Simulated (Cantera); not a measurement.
Fe + NH3 + CO (metals in furnace atmospheres)

A closed system holds: 1 mol Fe, a varied amount of NH3, 6.4 mol CO, held at 998 K and 0.100 bar.

These are equilibrium values from Cantera (NASA tables, ideal gas, pure condensed phases), not measurements of a reactor. Candidate condensed phases: C, C6H6, C7H8, C8H18, Fe, Fe(CO)5, FeO, Fe(OH)2, Fe(OH)3, Fe2O3, Fe3O4, H2O; 140 gas species. Condensed phases not in the tables: cementite and carbon dissolved in iron. Equilibrium is a limit: real reactors are often held back by kinetics, nucleation or transport.

From 0.99 mol NH3 to 12 mol NH3 the condensed part is C(graphite) + Fe(α).

```json
[
 {"n(NH3) (mol)": "0.99", "x CO": "0.724", "x H2": "0.178", "x N2": "0.0612", "x CO2": "0.0310", "x H2O": "0.00526", "x CH4": "0.000308", "n C(graphite)": "0.291", "n Fe(α)": "1.00"},
 {"n(NH3) (mol)": "1.4", "x CO": "0.660", "x H2": "0.228", "x N2": "0.0786", "x CO2": "0.0258", "x H2O": "0.00616", "x CH4": "0.000509", "n C(graphite)": "0.280", "n Fe(α)": "1.00"},
 {"n(NH3) (mol)": "2", "x CO": "0.585", "x H2": "0.288", "x N2": "0.0988", "x CO2": "0.0202", "x H2O": "0.00688", "x CH4": "0.000809", "n C(graphite)": "0.266", "n Fe(α)": "1.00"},
 {"n(NH3) (mol)": "2.9", "x CO": "0.500", "x H2": "0.355", "x N2": "0.122", "x CO2": "0.0148", "x H2O": "0.00725", "x CH4": "0.00123", "n C(graphite)": "0.248", "n Fe(α)": "1.00"},
 {"n(NH3) (mol)": "4.1", "x CO": "0.419", "x H2": "0.419", "x N2": "0.143", "x CO2": "0.0104", "x H2O": "0.00716", "x CH4": "0.00171", "n C(graphite)": "0.227", "n Fe(α)": "1.00"},
 {"n(NH3) (mol)": "5.8", "x CO": "0.341", "x H2": "0.480", "x N2": "0.164", "x CO2": "0.00686", "x H2O": "0.00668", "x CH4": "0.00225", "n C(graphite)": "0.200", "n Fe(α)": "1.00"},
 {"n(NH3) (mol)": "8.2", "x CO": "0.270", "x H2": "0.535", "x N2": "0.182", "x CO2": "0.00430", "x H2O": "0.00590", "x CH4": "0.00279", "n C(graphite)": "0.167", "n Fe(α)": "1.00"},
 {"n(NH3) (mol)": "12", "x CO": "0.203", "x H2": "0.587", "x N2": "0.199", "x CO2": "0.00244", "x H2O": "0.00487", "x CH4": "0.00336", "n C(graphite)": "0.119", "n Fe(α)": "1.00"}
]
```
x: gas mole fraction; n: condensed amount in mol.
